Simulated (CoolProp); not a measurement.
A single-stage vapour-compression cycle with the fluid: evaporating at 209.15 K (dew point), condensing at 272.15 K (bubble point), superheat 8 K, subcooling 8 K, compressor efficiency 0.8, no pressure losses. The same conditions are run with several fluids, on thermodynamics alone (safety and materials aside).

The numbers come from the reference Helmholtz-energy equation of state of each fluid (CH2F2 (R32): Tillner-Roth 1997; R1234yf: Lemmon 2022; ammonia: Gao 2020; C2F6 (R116): Lemmon 2006; R407C: Lemmon 2003; hydrogen chloride: Thol 2018) in CoolProp. Blends and air are pseudo-pure fits.

### Question
Rank CH2F2 (R32), R1234yf, ammonia, C2F6 (R116), R407C, hydrogen chloride by cooling COP, highest first.

### Answer
R1234yf (2.13), CH2F2 (R32) (2.03), ammonia (1.95), hydrogen chloride (1.90), R407C (1.86), C2F6 (R116) (1.66)

```csv
fluid,pressure ratio,discharge temperature (K),refrigerating effect (kJ/kg),volumetric capacity (kJ/m³)
CH2F2 (R32),15.2,403.0,312,476
R1234yf,18.6,302.0,138,145
ammonia,24.8,503.5,1230,194
C2F6 (R116),8.81,285.7,56.0,933
R407C,25.7,352.6,191,198
hydrogen chloride,8.62,440.9,329,2050
```
